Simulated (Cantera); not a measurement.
A Cantera script and what it prints.

```python
import numpy as np
import cantera as ct

gas_names = """
    F HF
""".split()
cond_names = """
    K(cr) K(L) KHF2(a) KHF2(b) KHF2(L)
""".split()


def load(file, names, dense=False):
    # The tables refer to 1 bar. Condensed volumes are neglected.
    table = {s.name: s for s in ct.Species.list_from_file(file)}
    out = []
    for n in names:
        d = dict(table[n].input_data)
        d["thermo"] = dict(d["thermo"], **{"reference-pressure": 1e5})
        if dense:
            d["equation-of-state"] = {"model": "constant-volume", "density": "1e6 g/cm^3"}
        out.append(ct.Species.from_dict(d))
    return out


species = {s.name: s for s in load("nasa_gas.yaml", gas_names) + load("nasa_condensed.yaml", cond_names)}
# Each term lists the table entries of one substance; the one whose range holds T is used.
reactions = {
    'F(g) + K + HF(g) = KHF2':
        [(-1, ['F']), (-1, ['K(cr)', 'K(L)']), (-1, ['HF']), (1, ['KHF2(a)', 'KHF2(b)', 'KHF2(L)'])],
}


def pick(names, T):
    return next(species[n] for n in names if species[n].thermo.min_temp <= T <= species[n].thermo.max_temp)


results = []
for label, terms in reactions.items():
    print(label)
    print("     T/K   dH/kJ  dS/(J/K)   dG/kJ   log10 K")
    for T in [300, 400, 475, 550, 625, 700, 775, 850, 925, 1000, 1075, 1150]:
        used = [(nu, pick(names, T)) for nu, names in terms]
        dH = sum(nu * s.thermo.h(T) for nu, s in used) / 1e6
        dS = sum(nu * s.thermo.s(T) for nu, s in used) / 1e3
        dG = dH - T * dS / 1e3
        logK = -dG * 1e6 / (ct.gas_constant * T * np.log(10))
        results.append((label, T, dH, dS, dG, logK, [s.name for _, s in used]))
        print(f"{T:8g} {dH:8.1f} {dS:8.1f} {dG:8.1f} {logK:8.2f}")
```

It prints:

```
F(g) + K + HF(g) = KHF2
     T/K   dH/kJ  dS/(J/K)   dG/kJ   log10 K
     300   -738.1   -293.1   -650.2   113.21
     400   -740.5   -300.3   -620.4    81.02
     475   -728.8   -275.3   -598.1    65.77
     550   -720.7   -259.3   -578.0    54.89
     625   -718.9   -256.4   -558.7    46.69
     700   -717.1   -253.7   -539.6    40.26
     775   -715.3   -251.3   -520.6    35.09
     850   -713.6   -249.1   -501.9    30.84
     925   -711.8   -247.1   -483.3    27.29
    1000   -710.1   -245.3   -464.8    24.28
    1075   -708.5   -243.7   -446.5    21.69
    1150   -706.9   -242.3   -428.2    19.45
```

Cantera with NASA thermochemical tables; ideal gases at 1 bar, condensed phases pure. Condensed species are held in their standard states even where they would react or evaporate.
